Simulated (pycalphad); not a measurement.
**Effect of C content in Al-Si-C**

Source of the numbers: pycalphad with the COST 507 light-alloy database (1999); pressure 1 atm. The data set is of 1999 and partly superseded. Phase fractions are per mole of atoms.

One of these alloys has its liquidus at 1550 °C, its solidus at 577 °C, and holds FCC_A1 0.85, DIAMOND_A4 0.14, AL4SIC4 0.01 at 552 °C. Which?
(A) Al-16.07Si-0.1507C (wt.%)
(B) Al-16.06Si-0.07527C (wt.%)
(C) Al-16.06Si-0.1107C (wt.%)

A, Al-16.07Si-0.1507C (wt.%). The others: Al-16.06Si-0.07527C (wt.%), liquidus 1478, solidus 577; Al-16.06Si-0.1107C (wt.%), liquidus 1518, solidus 577

Database names, with the compositions (at.%) that they take in these runs: AL4SIC4: Al 44 C 44 Si 11. FCC_A1 is fcc; DIAMOND_A4 is diamond (Si).
